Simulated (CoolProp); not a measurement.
The fluid at 441.61 K and 1.04 MPa flows at 0.75 m/s in a round tube of 25 mm bore and 1.5 µm roughness, fully developed (64/Re and Nu = 3.66 if laminar; Colebrook and Gnielinski if turbulent). The same conditions are run with several fluids, on thermodynamics alone (safety and materials aside).

Values from CoolProp's reference Helmholtz-energy equation of state of each fluid (toluene: Lemmon 2006; n-dodecane: Lemmon 2004; o-xylene: Zhou 2012; p-xylene: Zhou 2012; n-heptane: Span 2003).

```json
[
 {"fluid": "toluene", "Reynolds number": "79300", "Darcy friction factor": "0.0192", "pressure drop (Pa/m)": "155", "heat-transfer coefficient (W/(m² K))": "1460", "mass flow (kg/h)": "951"},
 {"fluid": "n-dodecane", "Reynolds number": "42000", "Darcy friction factor": "___", "pressure drop (Pa/m)": "___", "heat-transfer coefficient (W/(m² K))": "___", "mass flow (kg/h)": "845"},
 {"fluid": "o-xylene", "Reynolds number": "65800", "Darcy friction factor": "0.0199", "pressure drop (Pa/m)": "___", "heat-transfer coefficient (W/(m² K))": "___", "mass flow (kg/h)": "990"},
 {"fluid": "p-xylene", "Reynolds number": "___", "Darcy friction factor": "0.0194", "pressure drop (Pa/m)": "158", "heat-transfer coefficient (W/(m² K))": "1430", "mass flow (kg/h)": "___"},
 {"fluid": "n-heptane", "Reynolds number": "87600", "Darcy friction factor": "0.0188", "pressure drop (Pa/m)": "114", "heat-transfer coefficient (W/(m² K))": "___", "mass flow (kg/h)": "717"}
]
```

What belongs in the gaps?


- n-dodecane, Darcy friction factor: 0.0219
- n-dodecane, pressure drop (Pa/m): 157
- n-dodecane, heat-transfer coefficient (W/(m² K)): 1230
- o-xylene, pressure drop (Pa/m): 167
- o-xylene, heat-transfer coefficient (W/(m² K)): 1400
- p-xylene, Reynolds number: 75300
- p-xylene, mass flow (kg/h): 959
- n-heptane, heat-transfer coefficient (W/(m² K)): 1420

Transport values come from each fluid's own correlations.
